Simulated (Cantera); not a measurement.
An isothermal, constant-pressure homogeneous reactor starts with C₂H₄ : O₂ : N₂ = 0.0083 : 0.0024 : 1 (molar parts), equivalence ratio 10, at 1350 K and 3.40 bar. Integrator tolerance rtol = 1e-08.

Detailed kinetics in Cantera: GRI-Mech 3.0 (53 species, 325 reactions). GRI-Mech 3.0 was tuned for natural gas; its chemistry of ethylene as a main component is partial and can be far from experiment. GRI-Mech 3.0 stops at C3 and has no aromatics, soot or wall deposition, so with more carbon than oxygen in the feed, carbon stays in small species such as C2H2 where larger ones or solid carbon would form.

Task: What does this change do: temperature 1350 to 1048 K?

Result: 
```json
[
 {"quantity": "x(C₂H₄) at 10.0 s", "before": "0.000212 (gas-phase equilibrium 2.80e-5)", "after": "0.00488 (gas-phase equilibrium 0.000404)"},
 {"quantity": "x(O₂) at 10.0 s", "before": "<1e-12 (gas-phase equilibrium <1e-12)", "after": "6.47e-12 (gas-phase equilibrium <1e-12)"},
 {"quantity": "x(C₂H) at 10.0 s", "before": "5.91e-11 (gas-phase equilibrium 4.91e-12)", "after": "<1e-12 (gas-phase equilibrium <1e-12)"},
 {"quantity": "x(CO) at 10.0 s", "before": "0.00339 (gas-phase equilibrium 0.00470)", "after": "0.00334 (gas-phase equilibrium 0.00473)"},
 {"quantity": "x(H₂O) at 10.0 s", "before": "0.00103 (gas-phase equilibrium 4.16e-9)", "after": "0.00128 (gas-phase equilibrium 1.04e-9)"},
 {"quantity": "x(CH₄) at 10.0 s", "before": "0.000915 (gas-phase equilibrium 0.000402)", "after": "0.000816 (gas-phase equilibrium 0.00534)"}
]
```
